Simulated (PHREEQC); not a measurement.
0.1 mol of Hematite (Fe2O3) is brought to equilibrium with 1 kg of water holding 0.0033 mol NaOH, with rising amounts of Li2CO3, at 25 °C. Oxygen alone is held at its pressure in air (log pO2 = -0.68). No CO2 enters from the air. Names ending in (a), (am) or -a are amorphous solids. Only these solids could form: Hematite, Fe(OH)3(a).

Computed with PHREEQC (ion-association model, phreeqc.dat).

| Li2CO3 added (mol) | pH | dissolved Fe (mol/kgw) |
|---|---|---|
| 0 | 11.49 | 8.12e-13 |
| 0.000417 | 11.48 | ? |
| 0.000833 | 11.48 | ? |
| 0.00125 | 11.48 | 8.26e-13 |
| 0.00167 | 11.48 | 8.30e-13 |
| 0.00208 | 11.48 | ? |
| 0.00292 | 11.48 | ? |
| 0.00333 | 11.48 | ? |
| 0.00375 | 11.48 | ? |
| 0.00417 | 11.48 | ? |
| 0.00458 | 11.48 | ? |
| 0.005 | 11.48 | 8.60e-13 |

Question: Some entries are withheld; supply them.

Answer: 
- 0.000417, dissolved Fe (mol/kgw): 8.17e-13
- 0.000833, dissolved Fe (mol/kgw): 8.22e-13
- 0.00208, dissolved Fe (mol/kgw): 8.34e-13
- 0.00292, dissolved Fe (mol/kgw): 8.42e-13
- 0.00333, dissolved Fe (mol/kgw): 8.46e-13
- 0.00375, dissolved Fe (mol/kgw): 8.50e-13
- 0.00417, dissolved Fe (mol/kgw): 8.53e-13
- 0.00458, dissolved Fe (mol/kgw): 8.57e-13
